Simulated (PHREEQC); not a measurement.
Solution (25 °C): 0.0011 mol HCl, 0.00013 mol FeCl3 and 0.0021 mol MgCl2 per kg of water. Closed to the air; pH follows from the charge balance.

Model: ion-association model, wateq4f.dat, run in PHREEQC.

Each row changes one thing in this solution. This is a speciation only: nothing precipitates in the calculation.

```
case                                          pH  ionic strength (mol/kgw)  SI of Brucite (Mg(OH)2)
------------------------------------------  ----  ------------------------  -----------------------
as made                                     2.95                   0.00794                   -13.78
HCl replaced by AlCl3 at the same molality     ?                    0.0133                   -12.34
temperature from 25 to 90 °C                2.92                   0.00784                   -10.29
0.00032 mol/kgw Na2CO3 added                3.25                         ?                   -13.18
diluted 100-fold with water                 4.87                   7.79e-5                   -11.79
temperature from 25 to 85 °C                2.92                   0.00785                   -10.51
FeCl3 left out                              2.99                         ?                   -13.68
```

Task: What belongs in the gaps?

Result: 
- HCl replaced by AlCl3 at the same molality, pH: 3.69
- 0.00032 mol/kgw Na2CO3 added, ionic strength (mol/kgw): 0.00791
- FeCl3 left out, ionic strength (mol/kgw): 0.00740

Some of these states are supersaturated (in Hematite (slow to form), Goethite (slow to form), Fe(OH)3(a), for instance). Away from 25 °C the constants follow the database's enthalpies or fits; those with neither stay at their 25 °C values.
